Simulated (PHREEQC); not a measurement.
0.014 g of hydrous ferric oxide (600 m²/g; 0.2 weak and 0.005 strong sites per Fe, Dzombak-Morel constants, diffuse double layer) in 1 kg of water with 0.01 mol/kgw of an inert sodium salt and 7.4e-06 mol NaAsO2, at 25 °C; the pH is set by adding NaOH or the inert anion's acid. No oxygen is let in. The system is closed to CO2. Nothing may precipitate in this run.

Equilibrium calculation in PHREEQC: ion-association model, wateq4f.dat.

```tsv
pH	As sorbed (%)	surface charge σ (C/m²)	surface potential ψ (mV)
4	70.8	0.196	180
4.67	[?]	0.131	160
5.33	81.3	0.082	136
6	82.6	[?]	108
6.67	83.1	0.025	76
7.33	83.1	[?]	42
8.67	78.7	-0.007	-30
9.33	66.0	-0.019	-65
10	38.3	-0.040	-99
10.67	12.7	-0.074	-129
11.33	2.8	-0.131	-154
12	0.4	-0.228	-168
```

Problem. What belongs in the gaps?

Solution. 
- 4.67, As sorbed (%): 78.1
- 6, surface charge σ (C/m²): 0.047
- 7.33, surface charge σ (C/m²): 0.011
